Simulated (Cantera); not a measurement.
Cantera run:

```python
import numpy as np
import cantera as ct

gas_names = """
    O2 N2
""".split()
cond_names = """
    Cr(cr) CrN(s) Cr2N(s) Cr2O3(s)
""".split()


def load(file, names, dense=False):
    # The tables refer to 1 bar. Condensed volumes are neglected.
    table = {s.name: s for s in ct.Species.list_from_file(file)}
    out = []
    for n in names:
        d = dict(table[n].input_data)
        d["thermo"] = dict(d["thermo"], **{"reference-pressure": 1e5})
        if dense:
            d["equation-of-state"] = {"model": "constant-volume", "density": "1e6 g/cm^3"}
        out.append(ct.Species.from_dict(d))
    return out


species = {s.name: s for s in load("nasa_gas.yaml", gas_names) + load("nasa_condensed.yaml", cond_names)}
T = 1050
g = {n: (s.thermo.h(T) - T * s.thermo.s(T)) / (ct.gas_constant * T * np.log(10)) for n, s in species.items()}
valid = cond_names  # the entries whose range holds T


def stable(la, lb):
    # potentials (over RT ln 10) of the two non-metals from log10 p(O2) and log10 p(N2) in bar
    mu = {}
    mu["O"] = (g["O2"] + la) / 2
    mu["N"] = (g["N2"] + lb) / 2
    cost = {}
    for n in valid:
        c = species[n].composition
        cost[n] = (g[n] - sum(c.get(e, 0) * m for e, m in mu.items())) / c["Cr"]
    return min(cost, key=cost.get)


results = []
for lb in [0, -1.1, -2.1, -3.2, -4.3, -5.4, -6.4, -7.5, -8.6, -9.6, -10.7, -11.8, -12.9, -13.9, -15]:
    row = [stable(la, lb) for la in [-32, -30.6, -29.1, -27.7, -26.3, -24.8, -23.4, -22, -20.5, -19.1, -17.7, -16.2, -14.8, -13.3, -11.9, -10.5, -9, -7.6, -6.2, -4.7, -3.3, -1.9, -0.4, 1]]
    results.append(row)
    print(f"{lb:6.1f}  " + " ".join(f"{valid.index(n):x}" for n in row))
print("key: " + ", ".join(f"{i:x} {n}" for i, n in enumerate(valid)))
```

Result:

```
   0.0  1 1 1 1 1 3 3 3 3 3 3 3 3 3 3 3 3 3 3 3 3 3 3 3
  -1.1  1 1 1 1 3 3 3 3 3 3 3 3 3 3 3 3 3 3 3 3 3 3 3 3
  -2.1  1 1 1 1 3 3 3 3 3 3 3 3 3 3 3 3 3 3 3 3 3 3 3 3
  -3.2  2 2 2 3 3 3 3 3 3 3 3 3 3 3 3 3 3 3 3 3 3 3 3 3
  -4.3  2 2 2 3 3 3 3 3 3 3 3 3 3 3 3 3 3 3 3 3 3 3 3 3
  -5.4  0 0 0 3 3 3 3 3 3 3 3 3 3 3 3 3 3 3 3 3 3 3 3 3
  -6.4  0 0 0 3 3 3 3 3 3 3 3 3 3 3 3 3 3 3 3 3 3 3 3 3
  -7.5  0 0 0 3 3 3 3 3 3 3 3 3 3 3 3 3 3 3 3 3 3 3 3 3
  -8.6  0 0 0 3 3 3 3 3 3 3 3 3 3 3 3 3 3 3 3 3 3 3 3 3
  -9.6  0 0 0 3 3 3 3 3 3 3 3 3 3 3 3 3 3 3 3 3 3 3 3 3
 -10.7  0 0 0 3 3 3 3 3 3 3 3 3 3 3 3 3 3 3 3 3 3 3 3 3
 -11.8  0 0 0 3 3 3 3 3 3 3 3 3 3 3 3 3 3 3 3 3 3 3 3 3
 -12.9  0 0 0 3 3 3 3 3 3 3 3 3 3 3 3 3 3 3 3 3 3 3 3 3
 -13.9  0 0 0 3 3 3 3 3 3 3 3 3 3 3 3 3 3 3 3 3 3 3 3 3
 -15.0  0 0 0 3 3 3 3 3 3 3 3 3 3 3 3 3 3 3 3 3 3 3 3 3
key: 0 Cr(cr), 1 CrN(s), 2 Cr2N(s), 3 Cr2O3(s)
```

Source: NASA polynomial tables (part measured, part estimated), evaluated in Cantera.
